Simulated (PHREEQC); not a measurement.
24 g of hydrous ferric oxide (600 m²/g; 0.2 weak and 0.005 strong sites per Fe, Dzombak-Morel constants, diffuse double layer) in 1 kg of water with 0.3 mol/kgw of an inert sodium salt and 20 mmol/kgw PbCl2, 1.1 mmol/kgw Ag2SO4 and 0.012 mmol/kgw BaCl2, at 25 °C; the pH is set by adding NaOH or the inert anion's acid. Oxygen is held at 0.21 atm. CO2 from the air is kept out. No solid was allowed to form.

Model: ion-association model, wateq4f.dat, run in PHREEQC.

**Question.** Predict Pb sorbed (%) at pH = 4, 9.

**Answer.** 
| pH | Pb sorbed (%) |
|---|---|
| 4 | 15.7 |
| 9 | 100.0 |

Along this series the solution becomes supersaturated in solids that the run did not let form, among them Barite, Cerargyrite.
